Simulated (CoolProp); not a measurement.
A single-stage vapour-compression cycle with the fluid: evaporating at 253.15 K (dew point), condensing at 315.15 K (bubble point), superheat 2 K, subcooling 8 K, compressor efficiency 0.7, no pressure losses. The same conditions are run with several fluids, on thermodynamics alone (safety and materials aside).

Model: reference Helmholtz-energy equation of state of each fluid (n-butane: Bücker 2006; R1234yf: Lemmon 2022; R141b: Lemmon 2006; R1234ze(E): Thol 2016; n-perfluoropentane: Gao 2022; R134a: Tillner-Roth 1994), in CoolProp.

```tsv
fluid	cooling COP	pressure ratio	discharge temperature (K)	refrigerating effect (kJ/kg)	volumetric capacity (kJ/m³)
n-butane	2.33	8.85	332.9	278	353
R1234yf	2.10	7.10	327.0	106	909
R141b	2.46	13.7	357.2	187	107
R1234ze(E)	2.21	8.35	332.0	125	680
n-perfluoropentane	1.88	14.8	315.2	50.6	74.1
R134a	2.23	8.08	343.4	141	945
```

The compression ends wet for: n-perfluoropentane.
